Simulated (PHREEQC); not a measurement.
0.4 mol of Pyrite (FeS2) reacts with 1 kg of water holding 0.002 mol/kgw NaOH at 25 °C by the database's rate law, with log area 1.9 (m² per mol), exponents 0.67, 0.5 (O2) and -0.11 (H+). Oxygen is held at 0.21 atm. CO2 from the air is kept out. The run lets Fe(OH)3(a) precipitate or redissolve, and no other solid.

The series has 16 steps of time (s), from 10000 to 1.00e7.

Equilibrium calculation in PHREEQC: ion-association model, phreeqc.dat.

**Question.** Which solids form, in which order, and at which step of the series does each first stand?

**Answer.** Fe(OH)3(a) from the start (pH 4.93), last present at time = 158000 s.
